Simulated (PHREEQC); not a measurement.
Part of a PHREEQC output (ion-association model, wateq4f.dat) (species under 1e-09 mol/kgw left out):

```
Initial solution 1.

-----------------------------Solution composition------------------------------

	Elements           Molality       Moles

	Cl                3.600e-02   3.600e-02
	Fe(3)             1.200e-02   1.200e-02
	Mg                2.600e-04   2.600e-04
	S(6)              1.010e-03   1.010e-03

----------------------------Description of solution----------------------------

                                       pH  =   2.258      Charge balance
                                       pe  =   4.000
                        Activity of water  =   0.999
                 Ionic strength (mol/kgw)  =   5.892e-02
                       Mass of water (kg)  =   1.000e+00
                 Total alkalinity (eq/kg)  =  -2.550e-02
                       Temperature (°C)  =  25.00
                  Electrical balance (eq)  =   3.171e-12
 Percent error, 100*(Cat-|An|)/(Cat+|An|)  =   0.00
                               Iterations  =  17
                                  Total H  = 1.110241e+02
                                  Total O  = 5.551533e+01

----------------------------Distribution of species----------------------------

                                               Log       Log       Log    mole V
   Species          Molality    Activity  Molality  Activity     Gamma  cm³/mol

   H+              6.514e-03   5.518e-03    -2.186    -2.258    -0.072      0.00
   H2O             5.551e+01   9.991e-01     1.744    -0.000     0.000     18.07
Cl            3.600e-02
   Cl-             3.395e-02   2.722e-02    -1.469    -1.565    -0.096     (0)
   FeCl+2          1.811e-03   8.012e-04    -2.742    -3.096    -0.354     (0)
   FeCl2+          1.200e-04   9.743e-05    -3.921    -4.011    -0.091     (0)
   FeCl3           2.616e-07   2.652e-07    -6.582    -6.576     0.006     (0)
Fe(3)         1.200e-02
   Fe+3            4.340e-03   9.746e-04    -2.362    -3.011    -0.649     (0)
   FeOH+2          2.575e-03   1.139e-03    -2.589    -2.943    -0.354     (0)
   FeCl+2          1.811e-03   8.012e-04    -2.742    -3.096    -0.354     (0)
   Fe2(OH)2+4      9.841e-04   3.494e-05    -3.007    -4.457    -1.450     (0)
   FeSO4+          8.038e-04   6.556e-04    -3.095    -3.183    -0.089     (0)
   FeCl2+          1.200e-04   9.743e-05    -3.921    -4.011    -0.091     (0)
   Fe3(OH)4+5      9.183e-05   4.988e-07    -4.037    -6.302    -2.265     (0)
   Fe(OH)2+        8.338e-05   6.832e-05    -4.079    -4.165    -0.087     (0)
   FeHSO4+2        2.232e-05   9.687e-06    -4.651    -5.014    -0.362     (0)
   Fe(SO4)2-       1.084e-06   8.800e-07    -5.965    -6.056    -0.091     (0)
   FeCl3           2.616e-07   2.652e-07    -6.582    -6.576     0.006     (0)
   Fe(OH)3         1.572e-09   1.594e-09    -8.804    -8.798     0.006     (0)
Mg            2.600e-04
   Mg+2            2.583e-04   1.201e-04    -3.588    -3.920    -0.332     (0)
   MgSO4           1.704e-06   1.728e-06    -5.768    -5.763     0.006     (0)
S(6)          1.010e-03
   FeSO4+          8.038e-04   6.556e-04    -3.095    -3.183    -0.089     (0)
   SO4-2           1.394e-04   6.135e-05    -3.856    -4.212    -0.356     (0)
   HSO4-           4.059e-05   3.291e-05    -4.392    -4.483    -0.091     (0)
   FeHSO4+2        2.232e-05   9.687e-06    -4.651    -5.014    -0.362     (0)
   MgSO4           1.704e-06   1.728e-06    -5.768    -5.763     0.006     (0)
   Fe(SO4)2-       1.084e-06   8.800e-07    -5.965    -6.056    -0.091     (0)

------------------------------Saturation indices-------------------------------

  Phase               SI** log IAP   log K(298 K,   1 atm)

  Brucite         -16.24      0.60   16.84  Mg(OH)2
  Epsomite         -6.00     -8.14   -2.14  MgSO4:7H2O
  Fe(OH)2.7Cl.3     5.66      2.62   -3.04  Fe(OH)2.7Cl0.3
  Fe(OH)3(a)       -1.13      3.76    4.89  Fe(OH)3
  Goethite          4.76      3.76   -1.00  FeOOH
  H2(g)           -12.52    -15.67   -3.15  H2
  H2O(g)           -1.51     -0.00    1.51  H2O
  Hematite         11.53      7.53   -4.01  Fe2O3
  JarositeH        -0.78     -6.17   -5.39  (H3O)Fe3(SO4)2(OH)6
  Maghemite         1.14      7.53    6.39  Fe2O3
  O2(g)           -58.16    -61.05   -2.89  O2

**For a gas, SI = log10(fugacity). Fugacity = pressure * phi / 1 atm.
  For ideal gases, phi = 1.
```

Q: What share of the S does its main species hold, and what mean charge does dissolved S carry?

A: FeSO4+ holds 80 % of the S; over all its species the charge per S is 0.52.

No solid was allowed to form. The solution is supersaturated, for example in Hematite (slow to form), Goethite (slow to form), so a real one may precipitate; this is no full list. Rows of some solids may be left out of the saturation table. The pe isn't typed and stays at its default of 4, so the indices of metals, sulfur and redox gases mean little.
